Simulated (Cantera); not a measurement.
## Stirred combustor or abatement burner

A perfectly stirred reactor is fed with C₂H₄ : O₂ : N₂ = 1 : 2 : 13.2 (molar parts), equivalence ratio 1.5, at 29000 Pa; it is adiabatic with a 325 K inlet, and is followed from long to short residence time, starting on the burning branch (τ in s: 0.07, 0.03, 0.013, 0.0055, 0.0023, 0.00099, 0.00042, 0.00018, 7.7e-05, 3.3e-05).

Model: GRI-Mech 3.0 (53 species, 325 reactions), integrated in Cantera. GRI-Mech 3.0 was tuned for natural gas; its chemistry of ethylene as a main component is partial and can be far from experiment.

| τ (s) | T (K) | x C₂H₄ | x O₂ | x N₂O | x CH₂ | x OH | x O |
|---|---|---|---|---|---|---|---|
| 0.070 | 1654 | 3.50e-5 | 0.000291 | 1.22e-8 | 1.67e-6 | 0.000228 | 1.50e-5 |
| 0.030 | 1648 | 6.88e-5 | 0.000553 | 1.51e-8 | 2.98e-6 | 0.000278 | 2.49e-5 |
| 0.013 | 1638 | 0.000140 | 0.00108 | 1.76e-8 | 5.28e-6 | 0.000331 | 4.16e-5 |
| 0.0055 | 1620 | 0.000303 | 0.00225 | 1.87e-8 | 9.35e-6 | 0.000391 | 7.33e-5 |
| 0.0023 | 1578 | 0.000747 | 0.00523 | 1.61e-8 | 1.61e-5 | 0.000438 | 0.000132 |
| 0.00099 | 325 | 0.0617 | 0.123 | <1e-12 | <1e-12 | <1e-12 | <1e-12 |
| 0.00042 | 325 | 0.0617 | 0.123 | <1e-12 | <1e-12 | <1e-12 | <1e-12 |
| 0.00018 | 325 | 0.0617 | 0.123 | <1e-12 | <1e-12 | <1e-12 | <1e-12 |
| 7.7e-5 | 325 | 0.0617 | 0.123 | <1e-12 | <1e-12 | <1e-12 | <1e-12 |
| 3.3e-5 | 325 | 0.0617 | 0.123 | <1e-12 | <1e-12 | <1e-12 | <1e-12 |
x: mole fraction; the columns are a selection and need not sum to one.
